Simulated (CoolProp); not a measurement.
A single-stage vapour-compression cycle with the fluid: evaporating at 310.15 K (dew point), condensing at 352.15 K (bubble point), superheat 0 K, subcooling 5 K, compressor efficiency 0.8, no pressure losses. The same conditions are run with several fluids, on thermodynamics alone (safety and materials aside).

Model: reference Helmholtz-energy equation of state of each fluid (R236FA: Pan 2012; R1234yf: Lemmon 2022; hydrogen sulfide: Lemmon 2006; benzene: Thol 2012; n-pentane: Thol 2019; R1234ze(E): Thol 2016), in CoolProp.

```csv
fluid,cooling COP,pressure ratio,discharge temperature (K),refrigerating effect (kJ/kg),volumetric capacity (kJ/m³)
R236FA,4.50,3.05,352.1,89.3,2390
R1234yf,3.89,2.62,355.3,77.1,4090
hydrogen sulfide,4.28,2.33,396.4,293,13300
benzene,5.42,4.55,366.8,357,236
n-pentane,5.04,3.43,352.1,265,814
R1234ze(E),4.37,2.78,354.9,101,3780
```

The compression ends wet for: R236FA; n-pentane.
